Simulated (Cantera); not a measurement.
Input: 1 mol SiC, 4.3 mol CO2, 44 mol N2, at 1.00 Torr.

These are equilibrium values from Cantera (NASA tables, ideal gas, pure condensed phases), not measurements of a reactor. Candidate condensed phases: C, Si, SiC, SiO2, Si2N2O, Si3N4; 34 gas species. The tables hold silica as quartz up to 1696 K and as liquid above; real silica turns to tridymite and cristobalite and melts near 1996 K. The numbers say what is thermodynamically allowed, not how fast it happens.

x: gas mole fraction; n: condensed amount in mol.

```json
[
 {"T (°C)": "652", "x N2": "0.892", "x CO": "0.0811", "x CO2": "0.0264", "x SiO": "<1e-12", "x NO": "<1e-12", "x O": "<1e-12", "n SiO2(β-quartz)": "1.00", "n SiO2(condensed)": "0"},
 {"T (°C)": "802", "x N2": "0.892", "x CO": "0.0811", "x CO2": "0.0264", "x SiO": "<1e-12", "x NO": "<1e-12", "x O": "<1e-12", "n SiO2(β-quartz)": "1.00", "n SiO2(condensed)": "0"},
 {"T (°C)": "952", "x N2": "0.892", "x CO": "0.0811", "x CO2": "0.0264", "x SiO": "1.50e-10", "x NO": "1.51e-10", "x O": "<1e-12", "n SiO2(β-quartz)": "1.00", "n SiO2(condensed)": "0"},
 {"T (°C)": "1102", "x N2": "0.892", "x CO": "0.0811", "x CO2": "0.0264", "x SiO": "3.67e-8", "x NO": "8.21e-9", "x O": "9.81e-11", "n SiO2(β-quartz)": "1.000", "n SiO2(condensed)": "0"},
 {"T (°C)": "1252", "x N2": "0.892", "x CO": "0.0811", "x CO2": "0.0264", "x SiO": "…", "x NO": "…", "x O": "…", "n SiO2(β-quartz)": "1.000", "n SiO2(condensed)": "0"},
 {"T (°C)": "1402", "x N2": "0.892", "x CO": "0.0810", "x CO2": "0.0265", "x SiO": "…", "x NO": "…", "x O": "…", "n SiO2(β-quartz)": "0.995", "n SiO2(condensed)": "0"},
 {"T (°C)": "1552", "x N2": "0.891", "x CO": "0.0791", "x CO2": "0.0282", "x SiO": "0.00191", "x NO": "2.72e-5", "x O": "1.09e-5", "n SiO2(β-quartz)": "0", "n SiO2(condensed)": "0.905"}
]
```

**Question.** Fill in the missing entries.

**Answer.** 
- 1252, x SiO: 2.99e-6
- 1252, x NO: 2.02e-7
- 1252, x O: 9.77e-9
- 1402, x SiO: 0.000109
- 1402, x NO: 2.80e-6
- 1402, x O: 4.28e-7
